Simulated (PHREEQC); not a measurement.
# Reverse-osmosis reject: speciation

Model water analysis in mg/kgw, 25 °C, pH 8.67, pe 0.8:

```
constituent         mg/kgw
------------------  ------
Na                    2710
K                     97.4
Ca                     405
Mg                     339
Cl                    4270
S(6) as SO4           2230
Alkalinity as HCO3    1.94
Ba                    2.75
```

Cl is adjusted to close the charge balance.
Valence states are taken as typed.

The numbers come from PHREEQC with the ion-association model, wateq4f.dat.

No solid was allowed to form.

Estimate the ionic strength.

ionic strength 0.187 mol/kgw.

In which forms is S present?

SO4-2 64 %, MgSO4 15 %, NaSO4- 11 %, CaSO4 9.4 % of the S.

Examples of supersaturated solids here: Barite. Others may be too. Species that the database lacks are ignored.
